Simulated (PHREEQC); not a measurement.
PHREEQC input (ion-association model, phreeqc.dat):

```
SOLUTION 1
  temp 20
  units mol/kgw
  pH 7 charge
  S(6) 0.0314
  N(5) 0.57
  Al 0.19
  Cu(2) 0.024
END
```

Output (species under 1e-10 mol/kgw left out):

```
Initial solution 1.

-----------------------------Solution composition------------------------------

	Elements           Molality       Moles

	Al                1.900e-01   1.900e-01
	Cu(2)             2.400e-02   2.400e-02
	N(5)              5.700e-01   5.700e-01
	S(6)              3.140e-02   3.140e-02

----------------------------Description of solution----------------------------

                                       pH  =   1.976      Charge balance
                                       pe  =   4.000
    Specific Conductance (µS/cm,  20°C)  = 32929
                        Density (g/cm³)  =   1.03270
                               Volume (L)  =   1.01194
                        Activity of water  =   0.986
                 Ionic strength (mol/kgw)  =   1.094e+00
                       Mass of water (kg)  =   1.000e+00
                 Total alkalinity (eq/kg)  =  -1.480e-02
                       Temperature (°C)  =  20.00
                  Electrical balance (eq)  =   1.730e-14
 Percent error, 100*(Cat-|An|)/(Cat+|An|)  =   0.00
                               Iterations  =  14
                                  Total H  = 1.110273e+02
                                  Total O  = 5.734186e+01

----------------------------Distribution of species----------------------------

                                               Log       Log       Log    mole V
   Species          Molality    Activity  Molality  Activity     Gamma  cm³/mol

   H+              1.424e-02   1.057e-02    -1.846    -1.976    -0.130      0.00
   H2O             5.551e+01   9.864e-01     1.744    -0.006     0.000     18.05
Al            1.900e-01
   Al+3            1.632e-01   1.115e-02    -0.787    -1.953    -1.166    -39.71
   AlSO4+          2.634e-02   1.631e-02    -1.579    -1.787    -0.208     (0)
   Al(SO4)2-       4.022e-04   2.491e-04    -3.396    -3.604    -0.208     (0)
   AlOH+2          4.108e-05   7.437e-06    -4.386    -5.129    -0.742    -26.36
   AlHSO4+2        3.442e-05   1.468e-05    -4.463    -4.833    -0.370     (0)
   Al(OH)2+        5.319e-09   3.470e-09    -8.274    -8.460    -0.186     (0)
Cu(2)         2.400e-02
   Cu+2            2.364e-02   4.801e-03    -1.626    -2.319    -0.692    -25.09
   CuSO4           3.636e-04   4.678e-04    -3.439    -3.330     0.109     12.42
   CuOH+           7.488e-09   4.480e-09    -8.126    -8.349    -0.223     (0)
N(5)          5.700e-01
   NO3-            5.700e-01   3.126e-01    -0.244    -0.505    -0.261     30.05
S(6)          3.140e-02
   AlSO4+          2.634e-02   1.631e-02    -1.579    -1.787    -0.208     (0)
   SO4-2           3.293e-03   4.944e-04    -2.482    -3.306    -0.823     17.45
   HSO4-           5.650e-04   4.565e-04    -3.248    -3.341    -0.093     40.75
   Al(SO4)2-       4.022e-04   2.491e-04    -3.396    -3.604    -0.208     (0)
   CuSO4           3.636e-04   4.678e-04    -3.439    -3.330     0.109     12.42
   AlHSO4+2        3.442e-05   1.468e-05    -4.463    -4.833    -0.370     (0)

------------------------------Saturation indices-------------------------------

  Phase               SI** log IAP   log K(293 K,   1 atm)

  Al(OH)3(a)       -7.17      3.96   11.13  Al(OH)3
  Gibbsite         -4.44      3.96    8.40  Al(OH)3
  H2(g)           -11.99    -15.08   -3.09  H2
  H2O(g)           -1.64     -0.01    1.63  H2O
  O2(g)           -61.02    -63.87   -2.85  O2

**For a gas, SI = log10(fugacity). Fugacity = pressure * phi / 1 atm.
  For ideal gases, phi = 1.
```

This is a speciation only: nothing precipitates in the calculation. Ionic strength above about 0.7 mol/kgw puts this run outside the model's range. Complexes and solids missing from the database can't appear. Rows of some solids may be left out of the saturation table. The pe isn't typed and stays at its default of 4, so the indices of metals, sulfur and redox gases mean little. The printed conductance leaves out ions that have no diffusion coefficient in the database.
